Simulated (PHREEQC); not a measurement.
0.12 mol of Pyrite (FeS2) reacts with 1 kg of water holding 0.062 mol/kgw NaHCO3 at 25 °C by the database's rate law, with log area 0.4 (m² per mol), exponents 0.67, 0.5 (O2) and -0.11 (H+). O2 is buffered at 0.21 atm. No CO2 enters from the air. Only these solids could form: Fe(OH)3(a).

Base run: PHREEQC, ion-association model, phreeqc.dat. Each further column changes one thing. The table gives pH.

```
time (s)  base  surface area ten times larger
--------  ----  -----------------------------
18750     8.07                           8.03
56250     8.06                            ___
93750     8.05                            ___
131200    8.04                            ___
168800    8.03                           7.73
187500    8.03                            ___
225000    8.02                            ___
262500    8.01                            ___
300000    8.01                           7.55
```

Question: What belongs in the gaps?

Answer: 
- 56250, surface area ten times larger: 7.95
- 93750, surface area ten times larger: 7.87
- 131200, surface area ten times larger: 7.80
- 187500, surface area ten times larger: 7.70
- 225000, surface area ten times larger: 7.65
- 262500, surface area ten times larger: 7.60
